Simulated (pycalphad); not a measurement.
Phase fractions of Ti-5.957Si-12.91Fe (wt.%)

CALPHAD calculation (pycalphad, COST 507 light-alloy database (1999)), 1 atm. These are 1990s assessments: newer ones move some temperatures and phases. The system is extrapolated from its subsystems; higher-order compounds may be missing. Phase fractions are per mole of atoms. Kinetics are ignored, which matters at the lower temperatures.

| T (°C) | liquid | SI3TI5 | bcc | SITI3 | FETI | hcp |
|---|---|---|---|---|---|---|
| 1337 | 1.000 | - | - | - | - | - |
| 1257 | 0.962 | 0.038 | - | - | - | - |
| 1177 | 0.546 | 0.135 | 0.319 | - | - | - |
| 1097 | - | 0.201 | 0.799 | - | - | - |
| 1017 | - | 0.210 | 0.790 | - | - | - |
| 937 | - | 0.219 | 0.781 | - | - | - |
| 857 | - | ? | ? | - | - | - |
| 777 | - | - | 0.633 | 0.356 | 0.011 | - |
| 697 | - | - | 0.582 | 0.372 | 0.045 | - |
| 617 | - | - | 0.542 | 0.383 | 0.074 | - |
| 537 | - | - | - | 0.391 | 0.216 | 0.393 |
| 457 | - | - | - | 0.391 | 0.216 | 0.393 |
| 377 | - | - | - | 0.392 | 0.216 | 0.392 |
| 297 | - | - | - | 0.393 | 0.216 | 0.391 |

Complete the blanks.


- 857, SI3TI5: 0.227
- 857, bcc: 0.773

Database names, with the compositions (at.%) that they take in these runs: SI3TI5: Ti 63 Si 36; SITI3: Ti 75 Si 25; FETI: Ti 50 Fe 50.
